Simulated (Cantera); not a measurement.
Source: NASA polynomial tables (part measured, part estimated), evaluated in Cantera. Values are per mole of reaction as written; species without (g) are pure solids or liquids, kept so even where they would boil at 1 bar.

Q: Between 700 and 1100 K, where is each reaction favourable under standard conditions?
- 2 Si₂N₂O + 10 H₂(g) ⇌ 4 SiH₂(g) + O₂(g) + 4 NH₃(g)
- 3 Si₃N₄ + 7 O₃(g) ⇌ 12 NO(g) + 9 SiO(g)

A: 
- 2 Si₂N₂O + 10 H₂(g) ⇌ 4 SiH₂(g) + O₂(g) + 4 NH₃(g): ΔG° is 2431 kJ at 700 K and 2313 kJ at 1100 K; it stays positive (K < 1). ΔH° is 2623 kJ and ΔS° 282 J/K at 1100 K.
- 3 Si₃N₄ + 7 O₃(g) ⇌ 12 NO(g) + 9 SiO(g): ΔG° is -262 kJ at 700 K and -1212 kJ at 1100 K; it stays negative (K > 1). ΔH° is 1372 kJ and ΔS° 2350 J/K at 1100 K.
